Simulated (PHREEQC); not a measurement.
Solution (37 °C): 0.0096 mol/kgw H2SO4, 0.19 mol/kgw KCl and 0.0012 mol/kgw MnCl2. Closed to the air; pH follows from the charge balance.

All values are PHREEQC results (Pitzer model, pitzer.dat), not measurements.

### Question
Give the saturation index SI = log(IAP/K) of Sylvite (KCl), Arcanite (K2SO4), before anything precipitates. Which could form?

### Answer
Sylvite -2.75; Arcanite -2.88. All of them are undersaturated. (pH 1.92.)

At this temperature some constants are extrapolated from 25 °C, and those without enthalpy data are left unchanged.
